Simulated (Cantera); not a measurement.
A closed system holds: 1 mol C, 0.097 mol O2, 39 mol N2, equilibrated at 1300 K and 0.560 bar.

These are equilibrium values from Cantera (NASA tables, ideal gas, pure condensed phases), not measurements of a reactor. Candidate condensed phases: C; 24 gas species. The numbers say what is thermodynamically allowed, not how fast it happens.

Base state: N2 0.995, CO 0.00495 (mole fractions); condensed: C(graphite).

What changes in the equilibrium state with this change: C replaced by acetone?


```csv
species,before,after
N2,0.995,0.903
H2,0,0.0694
CO,0.00495,0.0276
HCN,0,5.18e-5
CH4,0,2.12e-5
"C(graphite), mol",0.806,1.80
```
The feed counts by its element totals alone. Further candidate phases: C6H6, C7H8, C8H18, H2O.

What changes in the equilibrium state with this change: O2 from 0.097 to 0.017 mol?


```
species            before     after
----------------  -------  --------
N2                  0.995     0.999
CO                0.00495  0.000871
C(graphite), mol    0.806     0.966
```
